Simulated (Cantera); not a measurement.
A freely propagating, adiabatic, planar premixed flame of C2H4 : O2 : N2 = 1 : 4 : 15 (molar parts), equivalence ratio 0.75, unburnt at 700 K and 308 Torr; mixture-averaged transport, grid criteria slope 0.08 and curve 0.16, no radiation.

Cantera simulation using GRI-Mech 3.0 (53 species, 325 reactions); the numbers are that mechanism's predictions, not measurements. GRI-Mech 3.0 was tuned for natural gas; its chemistry of ethylene as a main component is partial and can be far from experiment. Burning velocities carry a grid error of a few per cent, more on coarse grids.

Question: Predict: laminar burning velocity; thermal thickness; peak x(O); peak x(CH4).

Answer: 
```json
{
 "laminar_burning_velocity": "318 cm/s",
 "thermal_thickness": "0.619 mm",
 "peak x(O)": "0.0136",
 "peak x(CH4)": "0.000640"
}
```
